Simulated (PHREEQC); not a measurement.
PHREEQC input (ion-association model, wateq4f.dat):

```
SOLUTION_MASTER_SPECIES
  Tma  Tma+  0  Tma  74.145  # tetramethylammonium, taken as a free cation
SOLUTION_SPECIES
  Tma+ = Tma+
    -log_k 0
    -gamma 4.0 0
SOLUTION 1
  temp 25
  units mol/kgw
  pH 7 charge
  Tma 0.14
END
```

Output (species under 1e-08 mol/kgw left out):

```
Initial solution 1.

-----------------------------Solution composition------------------------------

	Elements           Molality       Moles

	Tma               1.400e-01   1.400e-01

----------------------------Description of solution----------------------------

                                       pH  =  13.014      Charge balance
                                       pe  =   4.000
                        Activity of water  =   0.995
                 Ionic strength (mol/kgw)  =   1.400e-01
                       Mass of water (kg)  =   1.000e+00
                 Total alkalinity (eq/kg)  =   1.400e-01
                       Temperature (°C)  =  25.00
                  Electrical balance (eq)  =  -4.208e-12
 Percent error, 100*(Cat-|An|)/(Cat+|An|)  =  -0.00
                               Iterations  =  11
                                  Total H  = 1.111524e+02
                                  Total O  = 5.564622e+01

----------------------------Distribution of species----------------------------

                                               Log       Log       Log    mole V
   Species          Molality    Activity  Molality  Activity     Gamma  cm³/mol

   OH-             1.400e-01   1.030e-01    -0.854    -0.987    -0.133     (0)
   H2O             5.551e+01   9.952e-01     1.744    -0.002     0.000     18.07
Tma           1.400e-01
   Tma+            1.400e-01   1.043e-01    -0.854    -0.982    -0.128     (0)

------------------------------Saturation indices-------------------------------

  Phase               SI** log IAP   log K(298 K,   1 atm)

  H2(g)           -34.03    -37.18   -3.15  H2
  H2O(g)           -1.51     -0.00    1.51  H2O
  O2(g)           -15.13    -18.03   -2.89  O2

**For a gas, SI = log10(fugacity). Fugacity = pressure * phi / 1 atm.
  For ideal gases, phi = 1.
```

No solid was allowed to form. (CH3)4N+ isn't in the database: it is added as a free cation with an ion size of 4 Å. Rows of some solids may be left out of the saturation table. The pe isn't typed and stays at its default of 4, so the indices of metals, sulfur and redox gases mean little.
